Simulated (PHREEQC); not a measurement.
Predominance of Ag at 25 °C: total Ag 0.0001 mol/kgw, in an inert sodium salt; pH is set by adding NaOH or an inert acid, and the ionic strength runs from 0.010 to 0.15 mol/kgw over the map. No CO2 enters from the air. The second axis is pe, inside the stability field of water, with full redox equilibrium. The run lets Ag2O, AgMetal precipitate or redissolve, and no other solid.  Each point names the form that holds most of the Ag.

Model: ion-association model, wateq4f.dat, run in PHREEQC.

### Question
Which form predominates at each of these points? (1) pH 6, pe 11 (Eh 0.65 V); (2) pH 7, pe 3.5 (Eh 0.21 V); (3) pH 4, pe -2.5 (Eh -0.15 V); (4) pH 1, pe 12.5 (Eh 0.74 V).

### Answer
(1) Ag+; (2) AgMetal (solid); (3) AgMetal (solid); (4) Ag+.

Phases and species missing from the database can't appear, and slow reactions may keep a real system off this map.
